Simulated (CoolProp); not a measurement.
The fluid at 286.15 K and 0.0647 MPa is throttled through a valve to 0.0233 MPa with no heat exchange. The same conditions are run with several fluids, on thermodynamics alone (safety and materials aside).

Model: reference Helmholtz-energy equation of state of each fluid (1-butene: Lemmon 2005; ethane: Bücker 2006; R236EA: Rui 2013; R1234ze(Z): Akasaka 2019; R124: de Vries 1995), in CoolProp.

| fluid | temperature change (K) | final density (kg/m³) |
|---|---|---|
| 1-butene | ___ | ___ |
| ethane | ___ | ___ |
| R236EA | -1.1 | 1.51 |
| R1234ze(Z) | -1.9 | 1.14 |
| R124 | -1.1 | ___ |

Problem. Complete the blanks.

Solution. 
- 1-butene, temperature change (K): -1.3
- 1-butene, final density (kg/m³): 0.556
- ethane, temperature change (K): -0.5
- ethane, final density (kg/m³): 0.296
- R124, final density (kg/m³): 1.35
